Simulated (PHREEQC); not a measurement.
Predominance of Mn at 25 °C: total Mn 3e-08 mol/kgw, in an inert sodium salt; pH is set by adding NaOH or an inert acid, and the ionic strength runs from 0.10 to 0.49 mol/kgw over the map. No CO2 enters from the air. The second axis is log10 of total C(4) in mol/kgw; Mn is present as Mn(2), closed to oxygen. Only these solids could form: Rhodochrosite, Pyrochroite.  Each point names the form that holds most of the Mn.

Computed with PHREEQC (ion-association model, wateq4f.dat).

```
log total C(4) | pH from 2 to 12 in steps of 0.62
    -1 | A  A  A  A  A  A  A  D  D  B  B  B  B  B  B  B  B
 -1.42 | A  A  A  A  A  A  A  A  A  B  B  B  B  B  B  B  B
 -1.83 | A  A  A  A  A  A  A  A  A  A  B  B  B  B  B  B  B
 -2.25 | A  A  A  A  A  A  A  A  A  A  A  B  B  B  B  B  B
 -2.67 | A  A  A  A  A  A  A  A  A  A  A  B  B  B  B  B  C
 -3.08 | A  A  A  A  A  A  A  A  A  A  A  A  B  B  B  B  C
  -3.5 | A  A  A  A  A  A  A  A  A  A  A  A  A  B  B  C  C
 -3.92 | A  A  A  A  A  A  A  A  A  A  A  A  A  A  A  C  C
 -4.33 | A  A  A  A  A  A  A  A  A  A  A  A  A  A  A  C  C
 -4.75 | A  A  A  A  A  A  A  A  A  A  A  A  A  A  A  C  C
 -5.17 | A  A  A  A  A  A  A  A  A  A  A  A  A  A  A  C  C
 -5.58 | A  A  A  A  A  A  A  A  A  A  A  A  A  A  A  C  C
    -6 | A  A  A  A  A  A  A  A  A  A  A  A  A  A  A  C  C
```

Key: A = Mn+2, B = MnCO3 (aq), C = MnOH+, D = MnHCO3+.

Phases and species missing from the database can't appear, and slow reactions may keep a real system off this map.
